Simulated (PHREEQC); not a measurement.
Acid mine or pickling water (model solution)

A made-up water analysis in mmol/kgw, 20 °C, pH 3.02, pe 9.8: Na 3.03; K 0.0525; Ca 8.06; Mg 8.07; Cl 9.81; S(6) 14.3; Fe(3) 0.0379.

Valence states are taken as typed.

All values are PHREEQC results (ion-association model, phreeqc.dat), not measurements.

Question: Give the saturation index SI = log(IAP/K) of Goethite (FeOOH), Fe(OH)3(a) (Fe(OH)3), Hematite (Fe2O3), before anything precipitates. Which could form?

Answer: Goethite +3.59; Fe(OH)3(a) -2.12; Hematite +9.17. Supersaturated: Goethite, Hematite. (pH 3.02.)
